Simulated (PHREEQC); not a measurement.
Consider water at 25 °C with 0.0092 mol CuCl2, 3e-05 mol Na2B4O7 and 0.00015 mol H3AsO4 per kg of water. It is in equilibrium with CO2 at log p = -2 (atm). Otherwise closed; pH follows from the charge balance.

All values are PHREEQC results (ion-association model, wateq4f.dat), not measurements.

Each row changes one thing in this solution. No solid was allowed to form.

| case | pH | ionic strength (mol/kgw) | CuHCO3+ (mol/kgw) | HCO3- (mol/kgw) | CuOH+ (mol/kgw) | Cu2(OH)2+2 (mol/kgw) | SI of Tenorite (CuO) | SI of Cu(OH)2 (Cu(OH)2) |
|---|---|---|---|---|---|---|---|---|
| as made | 4.07 | 0.0272 | 5.21e-6 | 2.07e-6 | 6.88e-7 | 2.82e-7 | -1.78 | -2.80 |
| CuCl2 replaced by Cu(BF4)2 at the same molality | 2.87 | (withheld) | 3.22e-7 | 1.29e-7 | 4.26e-8 | 1.09e-9 | -4.20 | -5.22 |
| H3AsO4 left out | 4.87 | 0.0271 | 3.27e-5 | 1.30e-5 | 4.31e-6 | 1.11e-5 | -0.18 | -1.20 |
| 0.012 mol/kgw Na2CO3 added | 7.61 | 0.0272 | 0.000268 | 0.00708 | 3.54e-5 | 0.000747 | +3.47 | +2.44 |
| H3AsO4 from 0.00015 to 0.0015 mol/kgw | 2.97 | 0.0284 | 4.14e-7 | 1.66e-7 | 5.47e-8 | 1.79e-9 | -3.98 | -5.00 |
| temperature from 25 to 35 °C | 4.07 | 0.0270 | (withheld) | 1.79e-6 | 6.78e-7 | 7.19e-7 | -1.42 | -2.44 |
| Na2B4O7 left out | 3.87 | 0.0272 | 3.31e-6 | 1.32e-6 | 4.38e-7 | 1.14e-7 | -2.17 | -3.19 |
| diluted 10-fold with water | 4.70 | 0.00277 | 2.97e-6 | 8.11e-6 | 3.91e-7 | 7.51e-8 | -1.35 | -2.37 |

Q: Some entries are withheld; supply them.

A: 
- CuCl2 replaced by Cu(BF4)2 at the same molality, ionic strength (mol/kgw): 0.0288
- temperature from 25 to 35 °C, CuHCO3+ (mol/kgw): 4.40e-6

Species that the database lacks are ignored. Some of these states are supersaturated (in Atacamite, Malachite, for instance). The database has no arsenate complexes of Cu. The database's constant for dissolved Cu(OH)2 is higher than later reviews accept.
